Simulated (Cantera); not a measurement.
Feed: 1 mol SF₆, 0.53 mol O₂, 0.92 mol N₂, 0.15 mol H₂O, at 775 K and 10.0 mbar.

These are equilibrium values from Cantera (NASA tables, ideal gas, pure condensed phases), not measurements of a reactor. Candidate condensed phases: H₂O, H₂SO₄, S; 62 gas species. Kinetics and transport are ignored.

Base state: SF₆ 0.336, N₂ 0.335, O₂ 0.193, HF 0.109, SO₂F₂ 0.0273 (mole fractions); condensed: gas only.

Problem. What changes in the equilibrium state with this change: SF₆ replaced by HCl?

Solution. 
```json
[
 {"species": "N₂", "before": "0.335", "after": "0.365"},
 {"species": "HCl", "before": "0", "after": "0.268"},
 {"species": "O₂", "before": "0.193", "after": "0.178"},
 {"species": "SF₆", "before": "0.336", "after": "0"},
 {"species": "H₂O", "before": "<1e-9", "after": "0.124"},
 {"species": "HF", "before": "0.109", "after": "0"},
 {"species": "Cl₂", "before": "0", "after": "0.0645"},
 {"species": "SO₂F₂", "before": "0.0273", "after": "0"},
 {"species": "Cl", "before": "0", "after": "1.30e-5"}
]
```
Further candidate phases: NH₄Cl.

Problem. What changes in the equilibrium state with this change: temperature from 775 K to 3150 K?

Solution. 
```tsv
species	before	after
F	1.13e-6	0.643
O	<1e-9	0.103
N₂	0.335	0.102
SF₆	0.336	<1e-9
S	<1e-9	0.0879
SO₂F₂	0.0273	<1e-9
SO	<1e-9	0.0220
O₂	0.193	0.00311
HF	0.109	0.0313
H	<1e-9	0.00234
SO₂	<1e-9	0.00111
```

Problem. What changes in the equilibrium state with this change: SF₆ replaced by S?

Solution. 
```tsv
species	before	after
N₂	0.335	0.503
SO₂	<1e-9	0.293
S₂	<1e-9	0.121
SF₆	0.336	0
O₂	0.193	<1e-9
HF	0.109	0
H₂O	<1e-9	0.0737
SO₂F₂	0.0273	0
H₂S	<1e-9	0.00813
S₂O	<1e-9	0.00234
H₂	<1e-9	7.60e-5
```
Gases not in the tables: S₃ to S₇.
